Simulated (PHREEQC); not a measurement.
MgCl2 is added in steps, without added water, to 1 kg of water holding 0.0017 mol/kgw CuCl2, 0.22 mol/kgw H2SO4 and 0.00026 mol/kgw FeCl3, at 89 °C. Oxygen is held at 0.21 atm. CO2 from the air is kept out. Solids allowed: Brucite, Goethite, Cu(OH)2, Brochantite, Antlerite, Atacamite, Epsomite, Chalcanthite. Others were left out.

Base run: PHREEQC, ion-association model, wateq4f.dat. Each further column changes one thing. The table gives pH.

```csv
MgCl2 added (mol),base,diluted 5-fold with water,0.023 mol/kgw NaOH added,0.022 mol/kgw HNO3 added,no solid may form
0,0.76,1.40,0.80,0.72,0.76
0.02063,0.75,1.37,0.79,0.72,0.75
0.04125,0.75,1.35,0.79,0.71,0.75
0.0825,0.74,1.34,0.78,0.71,0.74
0.1031,0.74,1.33,0.77,0.70,0.74
0.1237,0.73,1.33,0.77,0.70,0.73
0.1444,0.73,1.32,0.77,0.70,0.73
0.1856,0.72,1.32,0.76,0.69,0.72
0.2062,0.72,1.31,0.76,0.69,0.72
0.2269,0.72,1.31,0.75,0.69,0.72
0.2475,0.72,1.31,0.75,0.69,0.72
0.2888,0.71,1.30,0.74,0.68,0.71
0.3094,0.71,1.30,0.74,0.68,0.71
0.33,0.71,1.30,0.74,0.68,0.71
```

The ionic strength passes 0.7 mol/kgw, the rough limit of the ion-association models, in part of: base; diluted 5-fold with water; 0.023 mol/kgw NaOH added; 0.022 mol/kgw HNO3 added; no solid may form. Away from 25 °C the constants follow the database's enthalpies or fits; those with neither stay at their 25 °C values. Solids allowed in the column '0.023 mol/kgw NaOH added': Brucite, Goethite, Cu(OH)2, Brochantite, Antlerite, Atacamite, Jarosite-Na, Halite, Mirabilite, Epsomite, Chalcanthite. Solids allowed in the column '0.022 mol/kgw HNO3 added': Brucite, Goethite, Cu(OH)2, Brochantite, Antlerite, Atacamite, Cu2(OH)3NO3, Epsomite, Chalcanthite.
